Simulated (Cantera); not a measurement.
# Thermodynamics of silicon etching in halogen gases, feed Si + HBr + H₂

Feed: 1 mol Si, 3.5 mol HBr, 1.7 mol H₂, at 0.133 bar.

Equilibrium computed with Cantera from the NASA thermochemical tables; the gas is ideal and each condensed phase is pure. Candidate condensed phases: Br₂, Si; 19 gas species. The tables' values for SiBr₃ are old estimates; treat these amounts as uncertain. The numbers say what is thermodynamically allowed, not how fast it happens.

From 675 K to 1375 K the condensed part is Si(s). The main Si-bearing gas is SiBr₄ at 675 K and SiBr₂ at 1375 K. The share of Si in condensed phases is highest at 1175 K (16.5 %) and lowest at 1375 K (0.8 %).

```json
[
 {"T (K)": "675", "log p H₂": "-0.98", "log p HBr": "-3.91", "log p SiBr₄": "-1.59", "log p SiBr₂": "-7.36", "log p SiHBr₃": "-2.81", "log p SiBr₃": "-6.48", "log p SiH₂Br₂": "-4.37", "log p Br": "-12.64", "n Si(s)": "0.113"},
 {"T (K)": "775", "log p H₂": "-0.98", "log p HBr": "-3.26", "log p SiBr₄": "-1.59", "log p SiBr₂": "-5.84", "log p SiHBr₃": "-2.76", "log p SiBr₃": "-5.40", "log p SiH₂Br₂": "-4.26", "log p Br": "-10.49", "n Si(s)": "0.114"},
 {"T (K)": "875", "log p H₂": "-0.98", "log p HBr": "-2.77", "log p SiBr₄": "-1.60", "log p SiBr₂": "-4.68", "log p SiHBr₃": "-2.73", "log p SiBr₃": "-4.57", "log p SiH₂Br₂": "-4.18", "log p Br": "-8.82", "n Si(s)": "0.122"},
 {"T (K)": "975", "log p H₂": "-0.99", "log p HBr": "-2.38", "log p SiBr₄": "-1.62", "log p SiBr₂": "-3.76", "log p SiHBr₃": "-2.71", "log p SiBr₃": "-3.93", "log p SiH₂Br₂": "-4.13", "log p Br": "-7.50", "n Si(s)": "0.138"},
 {"T (K)": "1075", "log p H₂": "-1.00", "log p HBr": "-2.07", "log p SiBr₄": "-1.65", "log p SiBr₂": "-3.04", "log p SiHBr₃": "-2.72", "log p SiBr₃": "-3.42", "log p SiH₂Br₂": "-4.11", "log p Br": "-6.43", "n Si(s)": "0.159"},
 {"T (K)": "1175", "log p H₂": "-1.03", "log p HBr": "-1.84", "log p SiBr₄": "-1.73", "log p SiBr₂": "-2.46", "log p SiHBr₃": "-2.77", "log p SiBr₃": "-3.04", "log p SiH₂Br₂": "-4.13", "log p Br": "-5.56", "n Si(s)": "0.165"},
 {"T (K)": "1275", "log p H₂": "-1.06", "log p HBr": "-1.68", "log p SiBr₄": "-1.90", "log p SiBr₂": "-2.02", "log p SiHBr₃": "-2.89", "log p SiBr₃": "-2.79", "log p SiH₂Br₂": "-4.20", "log p Br": "-4.84", "n Si(s)": "0.117"},
 {"T (K)": "1375", "log p H₂": "-1.10", "log p HBr": "-1.58", "log p SiBr₄": "-2.21", "log p SiBr₂": "-1.74", "log p SiHBr₃": "-3.13", "log p SiBr₃": "-2.72", "log p SiH₂Br₂": "-4.37", "log p Br": "-4.27", "n Si(s)": "0.00800"}
]
```
log p: log10 of the partial pressure in bar; n: condensed amount in mol.
